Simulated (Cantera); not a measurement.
A freely propagating, adiabatic, planar premixed flame of 5.86 % C₂H₄, 19.7 % O₂, 74.4 % N₂, equivalence ratio 0.89, unburnt at 400 K and 3230 Torr; mixture-averaged transport, grid criteria slope 0.08 and curve 0.16, no radiation.

Cantera simulation using GRI-Mech 3.0 (53 species, 325 reactions); the numbers are that mechanism's predictions, not measurements. GRI-Mech 3.0 was tuned for natural gas; its chemistry of ethylene as a main component is partial and can be far from experiment. Burning velocities carry a grid error of a few per cent, more on coarse grids.

### Question
Predict: laminar burning velocity; thermal thickness; peak x(OH); peak x(CH₂CO); peak x(CH₂); peak x(CO).

### Answer
```
Quantity                      Value
------------------------  ---------
laminar burning velocity  85.0 cm/s
thermal thickness         0.0747 mm
peak x(OH)                  0.00817
peak x(CH₂CO)               0.00261
peak x(CH₂)                 4.03e-5
peak x(CO)                   0.0655
```
